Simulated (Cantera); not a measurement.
Predominance diagram of Ba at 1377 °C against the partial pressures of O2 and F2 (log10, bar). Cantera with NASA thermochemical tables; ideal gases at 1 bar, condensed phases pure. Candidates: Ba(l), BaF2(l), BaO(s). Only these pure phases compete in this equilibrium. Not in the tables: the peroxide, oxide halides.

```
log p(F2) \ log p(O2)
        columns: -9, -8.6, -8.1, -7.6, -7.2, -6.8, -6.3, -5.8, -5.4, -5, -4.5, -4, -3.6, -3.1, -2.7, -2.2, -1.8, -1.3, -0.9, -0.4, 0
      1  A A A A A A A A A A A A A A A A A A A A A
   -0.4  B B B B B B B B B B B B B B B B B B B B B
   -1.9  B B B B B B B B B B B B B B B B B B B B B
   -3.3  B B B B B B B B B B B B B B B B B B B B B
   -4.7  B B B B B B B B B B B B B B B B B B B B B
   -6.1  B B B B B B B B B B B B B B B B B B B B B
   -7.6  B B B B B B B B B B B B B B B B B B B B B
     -9  B B B B B B B B B B B B B B B B B B B B B
  -10.4  B B B B B B B B B B B B B B B B B B B B B
  -11.9  B B B B B B B B B B B B B B B B B B B B B
  -13.3  B B B B B B B B B B B B B B B B B B B B B
  -14.7  B B B B B B B B B B B B B B B B B B B B B
  -16.1  B B B B B B B B B B B B B B B B B B B B B
  -17.6  B B B B B B B B B B B B B B B B B B B B C
    -19  B B B B B B B B B B B B B B C C C C C C C
```

A: out of reach (another gas would pass 10 bar, or a non-metal would condense); B: BaF2(l); C: BaO(s).
